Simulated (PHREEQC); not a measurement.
Part of a PHREEQC output (ion-association model, wateq4f.dat) (species under 1e-09 mol/kgw left out):

```
Initial solution 1.

-----------------------------Solution composition------------------------------

	Elements           Molality       Moles

	Al                5.677e-04   5.677e-04
	Ca                3.872e-03   3.872e-03
	Cl                6.439e-03   6.439e-03
	Cu(2)             1.906e-05   1.906e-05
	K                 1.098e-03   1.098e-03
	Li                9.306e-05   9.306e-05
	Mg                9.801e-04   9.801e-04
	Na                6.010e-03   6.010e-03
	O(0)              1.965e-05   1.965e-05
	S(6)              5.795e-03   5.795e-03

----------------------------Description of solution----------------------------

                                       pH  =   4.090
                                       pe  =  12.100
                        Activity of water  =   1.000
                 Ionic strength (mol/kgw)  =   2.376e-02
                       Mass of water (kg)  =   1.000e+00
                 Total alkalinity (eq/kg)  =  -1.030e-04
                       Temperature (°C)  =  25.00
                  Electrical balance (eq)  =   7.214e-04
 Percent error, 100*(Cat-|An|)/(Cat+|An|)  =   2.35
                               Iterations  =   7
                                  Total H  = 1.110126e+02
                                  Total O  = 5.552943e+01

---------------------------------Redox couples---------------------------------

	Redox couple             pe  Eh (volts)

	O(-2)/O(0)          16.1788      0.9571

----------------------------Distribution of species----------------------------

                                               Log       Log       Log    mole V
   Species          Molality    Activity  Molality  Activity     Gamma  cm³/mol

   H+              9.205e-05   8.128e-05    -4.036    -4.090    -0.054      0.00
   H2O             5.551e+01   9.996e-01     1.744    -0.000     0.000     18.07
Al            5.677e-04
   AlSO4+          3.896e-04   3.362e-04    -3.409    -3.473    -0.064     (0)
   Al+3            1.388e-04   4.531e-05    -3.858    -4.344    -0.486     (0)
   Al(SO4)2-       2.891e-05   2.495e-05    -4.539    -4.603    -0.064     (0)
   AlOH+2          9.774e-06   5.535e-06    -5.010    -5.257    -0.247     (0)
   Al(OH)2+        6.150e-07   5.335e-07    -6.211    -6.273    -0.062     (0)
   AlHSO4+2        4.389e-09   2.423e-09    -8.358    -8.616    -0.258     (0)
Ca            3.872e-03
   Ca+2            3.064e-03   1.735e-03    -2.514    -2.761    -0.247     (0)
   CaSO4           8.077e-04   8.122e-04    -3.093    -3.090     0.002     (0)
   CaHSO4+         4.486e-07   3.867e-07    -6.348    -6.413    -0.064     (0)
Cl            6.439e-03
   Cl-             6.438e-03   5.525e-03    -2.191    -2.258    -0.066     (0)
   CuCl+           1.473e-07   1.268e-07    -6.832    -6.897    -0.065     (0)
Cu(2)         1.906e-05
   Cu+2            1.485e-05   8.524e-06    -4.828    -5.069    -0.241     (0)
   CuSO4           4.061e-06   4.084e-06    -5.391    -5.389     0.002     (0)
   CuCl+           1.473e-07   1.268e-07    -6.832    -6.897    -0.065     (0)
   CuOH+           1.219e-09   1.048e-09    -8.914    -8.980    -0.065     (0)
K             1.098e-03
   K+              1.081e-03   9.275e-04    -2.966    -3.033    -0.066     (0)
   KSO4-           1.763e-05   1.529e-05    -4.754    -4.816    -0.062     (0)
Li            9.306e-05
   Li+             9.211e-05   8.017e-05    -4.036    -4.096    -0.060     (0)
   LiSO4-          9.488e-07   8.212e-07    -6.023    -6.086    -0.063     (0)
Mg            9.801e-04
   Mg+2            7.459e-04   4.280e-04    -3.127    -3.369    -0.241     (0)
   MgSO4           2.342e-04   2.354e-04    -3.630    -3.628     0.002     (0)
Na            6.010e-03
   Na+             5.940e-03   5.131e-03    -2.226    -2.290    -0.064     (0)
   NaSO4-          6.956e-05   6.034e-05    -4.158    -4.219    -0.062     (0)
O(0)          1.965e-05
   O2              9.824e-06   9.878e-06    -5.008    -5.005     0.002     (0)
S(6)          5.795e-03
   SO4-2           4.191e-03   2.347e-03    -2.378    -2.630    -0.252     (0)
   CaSO4           8.077e-04   8.122e-04    -3.093    -3.090     0.002     (0)
   AlSO4+          3.896e-04   3.362e-04    -3.409    -3.473    -0.064     (0)
   MgSO4           2.342e-04   2.354e-04    -3.630    -3.628     0.002     (0)
   NaSO4-          6.956e-05   6.034e-05    -4.158    -4.219    -0.062     (0)
   Al(SO4)2-       2.891e-05   2.495e-05    -4.539    -4.603    -0.064     (0)
   HSO4-           2.149e-05   1.854e-05    -4.668    -4.732    -0.064     (0)
   KSO4-           1.763e-05   1.529e-05    -4.754    -4.816    -0.062     (0)
   CuSO4           4.061e-06   4.084e-06    -5.391    -5.389     0.002     (0)
   LiSO4-          9.488e-07   8.212e-07    -6.023    -6.086    -0.063     (0)
   CaHSO4+         4.486e-07   3.867e-07    -6.348    -6.413    -0.064     (0)
   AlHSO4+2        4.389e-09   2.423e-09    -8.358    -8.616    -0.258     (0)

------------------------------Saturation indices-------------------------------

  Phase               SI** log IAP   log K(298 K,   1 atm)

  Al(OH)3(a)       -2.87      7.93   10.80  Al(OH)3
  AlumK            -7.47    -12.64   -5.17  KAl(SO4)2:12H2O
  Alunite           4.62      3.22   -1.40  KAl3(SO4)2(OH)6
  Antlerite        -9.77     -1.48    8.29  Cu3(OH)4SO4
  Atacamite        -7.47     -0.13    7.34  Cu2(OH)3Cl
  Basaluminite     -1.81     20.89   22.70  Al4(OH)10SO4
  Boehmite         -0.66      7.93    8.58  AlOOH
  Brochantite     -13.71      1.63   15.34  Cu4(OH)6SO4
  Brucite         -12.03      4.81   16.84  Mg(OH)2
  Chalcanthite     -5.06     -7.70   -2.64  CuSO4:5H2O
  Cu(OH)2          -5.53      3.11    8.64  Cu(OH)2
  CuOCuSO4        -16.12     -4.59   11.53  CuO:CuSO4
  CuSO4           -10.71     -7.70    3.01  CuSO4
  Diaspore          1.05      7.93    6.88  AlOOH
  Epsomite         -3.86     -6.00   -2.14  MgSO4:7H2O
  Gibbsite         -0.18      7.93    8.11  Al(OH)3
  Gypsum           -0.81     -5.39   -4.58  CaSO4:2H2O
  H2(g)           -32.38    -35.53   -3.15  H2
  H2O(g)           -1.51     -0.00    1.51  H2O
  Halite           -6.13     -4.55    1.58  NaCl
  Jurbanite         0.35     -2.88   -3.23  AlOHSO4
  Langite         -15.16      1.63   16.79  Cu4(OH)6SO4:H2O
  Melanothallite  -13.31     -9.58    3.73  CuCl2
  Mirabilite       -6.10     -7.21   -1.11  Na2SO4:10H2O
  O2(g)            -2.11     -5.01   -2.89  O2
  Portlandite     -17.38      5.42   22.80  Ca(OH)2
  Tenorite         -4.51      3.11    7.62  CuO
  Thenardite       -7.03     -7.21   -0.18  Na2SO4

**For a gas, SI = log10(fugacity). Fugacity = pressure * phi / 1 atm.
  For ideal gases, phi = 1.
```

Problem. What share of the S does its main species hold, and what mean charge does dissolved S carry?

Solution. SO4-2 holds 72 % of the S; over all its species the charge per S is -1.40.

Precipitation was switched off in this run. Rows of some solids may be left out of the saturation table.
